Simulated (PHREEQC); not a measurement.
Part of a PHREEQC output (ion-association model, phreeqc.dat) (species under 1e-09 mol/kgw left out):

```
Initial solution 1.

-----------------------------Solution composition------------------------------

	Elements           Molality       Moles

	C(4)              6.600e-04   6.600e-04
	K                 5.500e-02   5.500e-02
	Na                4.400e-04   4.400e-04

----------------------------Description of solution----------------------------

                                       pH  =  11.770      Charge balance
                                       pe  =   4.000
    Specific Conductance (µS/cm,  55°C)  = 22535
                        Density (g/cm³)  =   0.98842
                               Volume (L)  =   1.01487
                        Activity of water  =   0.998
                 Ionic strength (mol/kgw)  =   5.607e-02
                       Mass of water (kg)  =   1.000e+00
                 Total alkalinity (eq/kg)  =   5.544e-02
                       Total CO2 (mol/kg)  =   6.600e-04
                       Temperature (°C)  =  55.00
                  Electrical balance (eq)  =  -2.322e-12
 Percent error, 100*(Cat-|An|)/(Cat+|An|)  =  -0.00
                               Iterations  =  11
                                  Total H  = 1.110666e+02
                                  Total O  = 5.556233e+01

----------------------------Distribution of species----------------------------

                                               Log       Log       Log    mole V
   Species          Molality    Activity  Molality  Activity     Gamma  cm³/mol

   OH-             5.413e-02   4.298e-02    -1.267    -1.367    -0.100     -3.54
   H2O             5.551e+01   9.981e-01     1.744    -0.001     0.000     18.28
C(4)          6.600e-04
   CO3-2           6.426e-04   2.814e-04    -3.192    -3.551    -0.359     -4.71
   NaCO3-          8.975e-06   7.223e-06    -5.047    -5.141    -0.094      0.53
   HCO3-           8.444e-06   6.869e-06    -5.073    -5.163    -0.090     26.11
   NaHCO3          1.139e-09   1.154e-09    -8.943    -8.938     0.006      1.80
K             5.500e-02
   K+              5.500e-02   4.375e-02    -1.260    -1.359    -0.099      9.87
Na            4.400e-04
   Na+             4.310e-04   3.486e-04    -3.365    -3.458    -0.092     -0.12
   NaCO3-          8.975e-06   7.223e-06    -5.047    -5.141    -0.094      0.53
   NaHCO3          1.139e-09   1.154e-09    -8.943    -8.938     0.006      1.80

------------------------------Saturation indices-------------------------------

  Phase               SI** log IAP   log K(328 K,   1 atm)

  CO2(g)           -8.90    -10.65   -1.75  CO2
  H2(g)           -31.67    -34.81   -3.14  H2
  H2O(g)           -0.81     -0.00    0.81  H2O
  O2(g)           -10.92    -13.97   -3.05  O2

**For a gas, SI = log10(fugacity). Fugacity = pressure * phi / 1 atm.
  For ideal gases, phi = 1.
```

**Question.** What share of the C does its main species hold, and what mean charge does dissolved C carry?

**Answer.** CO3-2 holds 97 % of the C; over all its species the charge per C is -1.97.

No solid was allowed to form. Species that the database lacks are ignored. Constants without temperature data keep their 25 °C values here. Rows of some solids may be left out of the saturation table. The pe isn't typed and stays at its default of 4, so the indices of metals, sulfur and redox gases mean little. Solids whose constants lack an enthalpy keep their 25 °C log K in the table.
